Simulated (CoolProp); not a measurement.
CHF3 (R23) at 298.15 K and 3 MPa is throttled through a valve to 1.71 MPa with no heat exchange. Each further row changes one setting.

Computed with CoolProp (reference Helmholtz-energy equation of state, Penoncello 2003).

| case | temperature change (K) | final density (kg/m³) |
|---|---|---|
| as stated | -19.0 | 63.6 |
| outlet pressure 0.513 MPa | -40.8 | 18.0 |
| outlet pressure 2.22 MPa | -11.0 | 84.3 |
